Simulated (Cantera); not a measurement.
Cantera with NASA thermochemical tables; ideal gases at 1 bar, condensed phases pure. Values are per mole of reaction as written; species without (g) are pure solids or liquids, kept so even where they would boil at 1 bar.

Q: Between 1700 and 1900 K, where is each reaction favourable under standard conditions?
- 2 B + 3 NO2(g) = 3 NO(g) + B2O3(g)

A: 
- 2 B + 3 NO2(g) = 3 NO(g) + B2O3(g): ΔG° is -981 kJ at 1700 K and -1016 kJ at 1900 K; it stays negative (K > 1). ΔH° is -679 kJ and ΔS° 178 J/K at 1900 K.
